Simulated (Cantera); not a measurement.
An isothermal, constant-pressure homogeneous reactor starts with CH4 : H2O = 1 : 0.61 (molar parts), at 1575 K and 2.10 bar. Integrator tolerance rtol = 1e-08.

Model: GRI-Mech 3.0 (53 species, 325 reactions), integrated in Cantera. GRI-Mech 3.0 stops at C3 and has no aromatics, soot or wall deposition, so with more carbon than oxygen in the feed, carbon stays in small species such as C2H2 where larger ones or solid carbon would form.

**Question.** What does this change do: H2O 0.61 to 1.2 parts?

**Answer.** 
```csv
quantity,before,after
x(CH4) at 100 s,0.0734 (gas-phase equilibrium 0.0734),0.0109 (gas-phase equilibrium 1.63e-5)
x(H2O) at 100 s,0.000167 (gas-phase equilibrium 7.48e-6),0.0547 (gas-phase equilibrium 0.0428)
x(CH2) at 100 s,1.63e-9 (gas-phase equilibrium 1.62e-9),2.44e-10 (gas-phase equilibrium <1e-12)
x(CH2CO) at 100 s,7.22e-7 (gas-phase equilibrium 7.20e-7),1.40e-7 (gas-phase equilibrium 1.76e-10)
x(H2O2) at 100 s,<1e-12 (gas-phase equilibrium <1e-12),<1e-12 (gas-phase equilibrium <1e-12)
x(C2H4) at 100 s,0.00479 (gas-phase equilibrium 0.00478),9.99e-5 (gas-phase equilibrium 2.19e-10)
```
